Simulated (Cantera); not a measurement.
What does this Cantera script print?

```python
import numpy as np
import cantera as ct

gas_names = """
    H2 NH3
""".split()
cond_names = """
    K(cr) K(L) NH4CL(a) NH4CL(b) KCL(s) KCL(L)
""".split()


# ... load() reads the species with a 1 bar reference pressure and builds the phases ...
species = {s.name: s for s in load("nasa_gas.yaml", gas_names) + load("nasa_condensed.yaml", cond_names)}
# Each term lists the table entries of one substance; the one whose range holds T is used.
reactions = {
    '2 K + 2 NH4Cl = 2 KCl + H2(g) + 2 NH3(g)':
        [(-2, ['K(cr)', 'K(L)']), (-2, ['NH4CL(a)', 'NH4CL(b)']), (2, ['KCL(s)', 'KCL(L)']), (1, ['H2']), (2, ['NH3'])],
}


def pick(names, T):
    return next(species[n] for n in names if species[n].thermo.min_temp <= T <= species[n].thermo.max_temp)


results = []
for label, terms in reactions.items():
    print(label)
    print("     T/K   dH/kJ  dS/(J/K)   dG/kJ   log10 K")
    for T in [350, 400, 450, 500, 550, 600, 650]:
        used = [(nu, pick(names, T)) for nu, names in terms]
        dH = sum(nu * s.thermo.h(T) for nu, s in used) / 1e6
        dS = sum(nu * s.thermo.s(T) for nu, s in used) / 1e3
        dG = dH - T * dS / 1e3
        logK = -dG * 1e6 / (ct.gas_constant * T * np.log(10))
        results.append((label, T, dH, dS, dG, logK, [s.name for _, s in used]))
        print(f"{T:8g} {dH:8.1f} {dS:8.1f} {dG:8.1f} {logK:8.2f}")
```

It prints:

```
2 K + 2 NH4Cl = 2 KCl + H2(g) + 2 NH3(g)
     T/K   dH/kJ  dS/(J/K)   dG/kJ   log10 K
     350   -342.8    342.1   -462.5    69.03
     400   -345.3    335.3   -479.5    62.61
     450   -348.4    328.1   -496.1    57.58
     500   -357.6    308.1   -511.6    53.45
     550   -358.7    306.0   -527.0    50.05
     600   -360.1    303.5   -542.2    47.21
     650   -361.8    300.8   -557.4    44.79
```

Source: NASA polynomial tables (part measured, part estimated), evaluated in Cantera. Condensed species are held in their standard states even where they would react or evaporate.
